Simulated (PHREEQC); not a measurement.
Model water analysis in mg/L, 45 °C, pH 2.7, pe 12.7:

| constituent | mg/L |
|---|---|
| Na | 418 |
| K | 0.161 |
| Ca | 186 |
| Mg | 16.9 |
| Cl | 37.2 |
| S(6) as SO4 | 1600 |
| Sr | 52.4 |
| O(0) (dissolved oxygen) | 1.04 |
| Mn(2) | 0.625 |
| Ba | 2.75 |

Cl is adjusted to close the charge balance.
Valence states are taken as typed.

Computed with PHREEQC (ion-association model, wateq4f.dat).

Precipitation was switched off in this run.

Estimate the ionic strength.

ionic strength 0.0424 mol/kgw.

In which forms is Ca present?

Ca+2 61 %, CaSO4 38 %, CaHSO4+ 0.7 % of the Ca.

The solution is supersaturated, for example in Barite, Celestite, so a real one may precipitate; this is no full list. Species that the database lacks are ignored. Constants without temperature data keep their 25 °C values here.
